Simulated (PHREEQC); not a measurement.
Dissolve 0.016 mol Cu(BF4)2 and 0.00074 mol HCl per kg of water at 35 °C. Closed to the air; pH follows from the charge balance.

All values are PHREEQC results (ion-association model, wateq4f.dat), not measurements.

Q: Give the saturation index SI = log(IAP/K) of Cu(OH)2 (Cu(OH)2), Tenorite (CuO), CuF2:2H2O (CuF2:2H2O), before anything precipitates. Which could form?

A: Cu(OH)2 -4.90; Tenorite -3.88; CuF2:2H2O -2.90. All of them are undersaturated. (pH 2.75.)

Real BF4- forms and hydrolyses slowly; the run takes it at equilibrium.

A positive SI says that a solid can form, not how fast.
